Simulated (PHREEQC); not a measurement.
Part of a PHREEQC output (ion-association model, wateq4f.dat) (species under 1e-09 mol/kgw left out):

```
Initial solution 1.

-----------------------------Solution composition------------------------------

	Elements           Molality       Moles

	As(5)             7.900e-04   7.900e-04
	C(4)              1.800e-02   1.800e-02
	Cu(2)             2.300e-02   2.300e-02
	Na                1.958e-02   1.958e-02
	S(6)              2.300e-02   2.300e-02

----------------------------Description of solution----------------------------

                                       pH  =   6.157      Charge balance
                                       pe  =   4.000
                        Activity of water  =   0.999
                 Ionic strength (mol/kgw)  =   6.696e-02
                       Mass of water (kg)  =   1.000e+00
                 Total alkalinity (eq/kg)  =   1.879e-02
                       Total CO2 (mol/kg)  =   1.800e-02
                       Temperature (°C)  =  20.00
                  Electrical balance (eq)  =   3.220e-13
 Percent error, 100*(Cat-|An|)/(Cat+|An|)  =   0.00
                               Iterations  =   9
                                  Total H  = 1.110264e+02
                                  Total O  = 5.565299e+01

----------------------------Distribution of species----------------------------

                                               Log       Log       Log    mole V
   Species          Molality    Activity  Molality  Activity     Gamma  cm³/mol

   H+              8.270e-07   6.971e-07    -6.082    -6.157    -0.074      0.00
   OH-             1.227e-08   9.728e-09    -7.911    -8.012    -0.101     (0)
   H2O             5.551e+01   9.988e-01     1.744    -0.001     0.000     18.05
As(5)         7.900e-04
   H2AsO4-         6.663e-04   5.368e-04    -3.176    -3.270    -0.094     (0)
   HAsO4-2         1.236e-04   5.211e-05    -3.908    -4.283    -0.375     (0)
   H3AsO4          7.004e-08   7.112e-08    -7.155    -7.148     0.007     (0)
   AsO4-3          1.032e-09   1.477e-10    -8.986    -9.831    -0.844     (0)
C(4)          1.800e-02
   CuHCO3+         5.949e-03   4.793e-03    -2.226    -2.319    -0.094     (0)
   CO2             5.145e-03   5.224e-03    -2.289    -2.282     0.007     (0)
   HCO3-           3.821e-03   3.107e-03    -2.418    -2.508    -0.090     (0)
   CuCO3           3.056e-03   3.103e-03    -2.515    -2.508     0.007     (0)
   NaHCO3          2.622e-05   2.663e-05    -4.581    -4.575     0.007     (0)
   Cu(CO3)2-2      1.740e-06   7.334e-07    -5.759    -6.135    -0.375     (0)
   CO3-2           4.292e-07   1.877e-07    -6.367    -6.726    -0.359     (0)
   NaCO3-          5.068e-08   4.122e-08    -7.295    -7.385    -0.090     (0)
Cu(2)         2.300e-02
   Cu+2            6.842e-03   3.078e-03    -2.165    -2.512    -0.347     (0)
   CuHCO3+         5.949e-03   4.793e-03    -2.226    -2.319    -0.094     (0)
   CuSO4           4.529e-03   4.599e-03    -2.344    -2.337     0.007     (0)
   CuCO3           3.056e-03   3.103e-03    -2.515    -2.508     0.007     (0)
   Cu2(OH)2+2      1.219e-03   5.137e-04    -2.914    -3.289    -0.375     (0)
   Cu(OH)2         1.300e-04   1.320e-04    -3.886    -3.879     0.007     (0)
   CuOH+           5.523e-05   4.410e-05    -4.258    -4.356    -0.098     (0)
   Cu(CO3)2-2      1.740e-06   7.334e-07    -5.759    -6.135    -0.375     (0)
Na            1.958e-02
   Na+             1.886e-02   1.524e-02    -1.724    -1.817    -0.093     (0)
   NaSO4-          6.892e-04   5.605e-04    -3.162    -3.251    -0.090     (0)
   NaHCO3          2.622e-05   2.663e-05    -4.581    -4.575     0.007     (0)
   NaCO3-          5.068e-08   4.122e-08    -7.295    -7.385    -0.090     (0)
S(6)          2.300e-02
   SO4-2           1.778e-02   7.580e-03    -1.750    -2.120    -0.370     (0)
   CuSO4           4.529e-03   4.599e-03    -2.344    -2.337     0.007     (0)
   NaSO4-          6.892e-04   5.605e-04    -3.162    -3.251    -0.090     (0)
   HSO4-           5.742e-07   4.617e-07    -6.241    -6.336    -0.095     (0)

------------------------------Saturation indices-------------------------------

  Phase               SI** log IAP   log K(293 K,   1 atm)

  Antlerite         6.68     14.97    8.29  Cu3(OH)4SO4
  As2O5(cr)       -22.62    -14.29    8.32  As2O5
  Azurite           7.94     12.08    4.14  Cu3(OH)2(CO3)2
  Brochantite       9.43     24.77   15.34  Cu4(OH)6SO4
  Chalcanthite     -1.98     -4.63   -2.66  CuSO4:5H2O
  CO2(g)           -0.88     -2.28   -1.41  CO2
  Cu(OH)2           0.97      9.80    8.83  Cu(OH)2
  Cu3(AsO4)2:6w     7.92    -27.20  -35.12  Cu3(AsO4)2:6H2O
  CuCO3             0.39     -9.24   -9.63  CuCO3
  CuOCuSO4         -6.81      5.17   11.97  CuO:CuSO4
  CuSO4            -7.87     -4.63    3.24  CuSO4
  H2(g)           -20.31    -23.44   -3.13  H2
  H2O(g)           -1.64     -0.00    1.64  H2O
  Langite           7.48     24.77   17.29  Cu4(OH)6SO4:H2O
  Malachite         5.54     10.94    5.40  Cu2(OH)2CO3
  Mirabilite       -4.41     -5.76   -1.35  Na2SO4:10H2O
  Nahcolite        -3.73     -4.32   -0.59  NaHCO3
  Natron           -8.86    -10.37   -1.51  Na2CO3:10H2O
  O2(g)           -44.28    -47.14   -2.85  O2
  Tenorite          1.99      9.80    7.81  CuO
  Thenardite       -5.58     -5.75   -0.17  Na2SO4
  Thermonatrite   -10.52    -10.36    0.16  Na2CO3:H2O
  Trona           -14.12    -14.69   -0.57  NaHCO3:Na2CO3:2H2O

**For a gas, SI = log10(fugacity). Fugacity = pressure * phi / 1 atm.
  For ideal gases, phi = 1.
```

**Question.** What share of the Cu does its main species hold, and what mean charge does dissolved Cu carry?

**Answer.** Cu+2 holds 30 % of the Cu; over all its species the charge per Cu is 0.96.

No solid was allowed to form. Examples of supersaturated solids here: Malachite, Brochantite. Others may be too. Species that the database lacks are ignored. The database has no arsenate complexes of Cu. Rows of some solids may be left out of the saturation table. The pe isn't typed and stays at its default of 4, so the indices of metals, sulfur and redox gases mean little.
